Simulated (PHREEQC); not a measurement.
PHREEQC input (ion-association model, phreeqc.dat):

```
SOLUTION 1
  temp 25
  units mol/kgw
  pH 7 charge
  N(5) 0.034
  Cu(2) 0.017
  B 4.8e-05
  F 0.000192
  Cl 0.00039
  Na 0.00039
END
```

Output (species under 1e-08 mol/kgw left out):

```
Initial solution 1.

-----------------------------Solution composition------------------------------

	Elements           Molality       Moles

	B                 4.800e-05   4.800e-05
	Cl                3.900e-04   3.900e-04
	Cu(2)             1.700e-02   1.700e-02
	F                 1.920e-04   1.920e-04
	N(5)              3.400e-02   3.400e-02
	Na                3.900e-04   3.900e-04

----------------------------Description of solution----------------------------

                                       pH  =   3.843      Charge balance
                                       pe  =   4.000
    Specific Conductance (µS/cm,  25°C)  = 3619
                        Density (g/cm³)  =   0.99968
                               Volume (L)  =   1.00354
                        Activity of water  =   0.999
                 Ionic strength (mol/kgw)  =   5.150e-02
                       Mass of water (kg)  =   1.000e+00
                 Total alkalinity (eq/kg)  =  -1.920e-04
                       Temperature (°C)  =  25.00
                  Electrical balance (eq)  =   4.331e-16
 Percent error, 100*(Cat-|An|)/(Cat+|An|)  =   0.00
                               Iterations  =   9
                                  Total H  = 1.110128e+02
                                  Total O  = 5.560836e+01

----------------------------Distribution of species----------------------------

                                               Log       Log       Log    mole V
   Species          Molality    Activity  Molality  Activity     Gamma  cm³/mol

   H+              1.683e-04   1.434e-04    -3.774    -3.843    -0.069      0.00
   H2O             5.551e+01   9.991e-01     1.744    -0.000     0.000     18.07
B             4.800e-05
   H3BO3           4.799e-05   4.856e-05    -4.319    -4.314     0.005     39.23
Cl            3.900e-04
   Cl-             3.817e-04   3.101e-04    -3.418    -3.509    -0.090     18.26
   CuCl+           8.325e-06   6.780e-06    -5.080    -5.169    -0.089      0.84
Cu(2)         1.700e-02
   Cu+2            1.697e-02   8.124e-03    -1.770    -2.090    -0.320    -26.11
   CuF+            2.126e-05   1.743e-05    -4.672    -4.759    -0.086     (0)
   CuCl+           8.325e-06   6.780e-06    -5.080    -5.169    -0.089      0.84
   CuOH+           6.948e-07   5.658e-07    -6.158    -6.247    -0.089     (0)
   Cu2(OH)2+2      3.106e-07   1.401e-07    -6.508    -6.854    -0.346     (0)
F             1.920e-04
   F-              1.456e-04   1.179e-04    -3.837    -3.929    -0.092     -1.13
   HF              2.506e-05   2.536e-05    -4.601    -4.596     0.005     12.50
   CuF+            2.126e-05   1.743e-05    -4.672    -4.759    -0.086     (0)
   NaF             2.152e-08   2.177e-08    -7.667    -7.662     0.005      7.26
   HF2-            1.400e-08   1.147e-08    -7.854    -7.940    -0.086     22.25
N(5)          3.400e-02
   NO3-            3.400e-02   2.735e-02    -1.469    -1.563    -0.095     29.68
Na            3.900e-04
   Na+             3.900e-04   3.210e-04    -3.409    -3.493    -0.085     -1.21
   NaF             2.152e-08   2.177e-08    -7.667    -7.662     0.005      7.26

------------------------------Saturation indices-------------------------------

  Phase               SI** log IAP   log K(298 K,   1 atm)

  H2(g)           -15.74    -18.84   -3.10  H2
  H2O(g)           -1.50     -0.00    1.50  H2O
  Halite           -8.57     -7.00    1.57  NaCl
  O2(g)           -51.82    -54.71   -2.89  O2

**For a gas, SI = log10(fugacity). Fugacity = pressure * phi / 1 atm.
  For ideal gases, phi = 1.
```

This is a speciation only: nothing precipitates in the calculation. Real BF4- forms and hydrolyses slowly; the run takes it at equilibrium. Rows of some solids may be left out of the saturation table. The pe isn't typed and stays at its default of 4, so the indices of metals, sulfur and redox gases mean little.
